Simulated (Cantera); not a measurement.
An isothermal, constant-pressure homogeneous reactor starts with CH2O : O2 : N2 = 0.004 : 0.05 : 1 (molar parts), equivalence ratio 0.080, at 1348 K and 100000 Pa.

Model: GRI-Mech 3.0 (53 species, 325 reactions), integrated in Cantera.

One state of this run: x CH2O = <1e-12; x O2 = 0.0437; x C2H2 = <1e-12; x H = 1.23e-6; x H2O2 = 1.71e-8. x: mole fraction; the columns are a selection and need not sum to one.

**Question.** Which value of t (s) does it belong to?
(A) 0.265
(B) 5.14
(C) 22.7
(D) 0.0136

**Answer.** D, 0.0136
